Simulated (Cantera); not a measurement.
A freely propagating, adiabatic, planar premixed flame of C2H4 : O2 : N2 = 1 : 2.73 : 10.3 (molar parts), equivalence ratio 1.1, unburnt at 623 K and 0.928 atm; mixture-averaged transport, grid criteria slope 0.08 and curve 0.16, no radiation.

Model: GRI-Mech 3.0 (53 species, 325 reactions), integrated in Cantera. GRI-Mech 3.0 was tuned for natural gas; its chemistry of ethylene as a main component is partial and can be far from experiment. Burning velocities carry a grid error of a few per cent, more on coarse grids.

Q: What does this change do: C2H4 1 to 0.77 parts?

A: 
```
quantity                    before     after
------------------------  --------  --------
laminar burning velocity  296 cm/s  251 cm/s
thermal thickness         0.241 mm  0.267 mm
peak x(CH2CO)              0.00363   0.00274
peak x(C2H)                1.38e-5   3.23e-6
peak x(CH2)               0.000132   6.37e-5
```
